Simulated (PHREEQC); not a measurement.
Synthetic water in mmol/kgw, 20 °C, pH 2.34, pe 9.1:

```csv
constituent,mmol/kgw
Na,86.6
K,3.22
Ca,1.71
Mg,11.7
Cl,45.5
S(6),42.5
Ba,0.0144
Zn,1.63
Cd,1.07
```

Cl is adjusted to close the charge balance.
Valence states are taken as typed.

Equilibrium calculation in PHREEQC: ion-association model, wateq4f.dat.

Each row changes one thing in this solution. This is a speciation only: nothing precipitates in the calculation.

| case | ionic strength (mol/kgw) | SO4-2 (mol/kgw) | Mg+2 (mol/kgw) | HSO4- (mol/kgw) | MgSO4 (mol/kgw) | NaSO4- (mol/kgw) | SI of Gypsum (CaSO4:2H2O) | SI of Barite (BaSO4) |
|---|---|---|---|---|---|---|---|---|
| as made | 0.147 | 0.0273 | 0.00703 | 0.00478 | 0.00467 | 0.00360 | -0.89 | +2.30 |
| temperature from 20 to 25 °C at the same typed pH | 0.146 | 0.0267 | 0.00675 | 0.00517 | 0.00495 | 0.00361 | -0.91 | +2.21 |
| K from 3.22 to 9.66 mmol/kgw | 0.154 | 0.0273 | 0.00711 | 0.00472 | 0.00459 | 0.00354 | -0.90 | +2.29 |
| Ca from 1.71 to 3.42 mmol/kgw | 0.151 | 0.0270 | 0.00710 | 0.00469 | 0.00460 | 0.00353 | -0.60 | +2.29 |

Some of these states are supersaturated (in Barite, for instance).
